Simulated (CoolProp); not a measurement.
A single-stage vapour-compression cycle with the fluid: evaporating at 266.15 K (dew point), condensing at 310.15 K (bubble point), superheat 0 K, subcooling 8 K, compressor efficiency 0.8, no pressure losses. The same conditions are run with several fluids, on thermodynamics alone (safety and materials aside).

Model: reference Helmholtz-energy equation of state of each fluid (neopentane: Lemmon 2006; R1132(E): Akasaka 2024; ammonia: Gao 2020; R1123: Akasaka 2020; cis-2-butene: Lemmon 2005; R236EA: Rui 2013), in CoolProp.

```csv
fluid,cooling COP,pressure ratio,discharge temperature (K),refrigerating effect (kJ/kg),volumetric capacity (kJ/m³)
neopentane,4.22,4.62,310.2,248,445
R1132(E),3.97,3.42,335.1,195,4190
ammonia,4.19,4.36,393.1,1120,2990
R1123,3.70,3.21,327.4,123,4810
cis-2-butene,4.37,4.69,326.4,345,597
R236EA,4.18,5.35,310.1,127,516
```

The compression ends wet for: neopentane; R236EA.
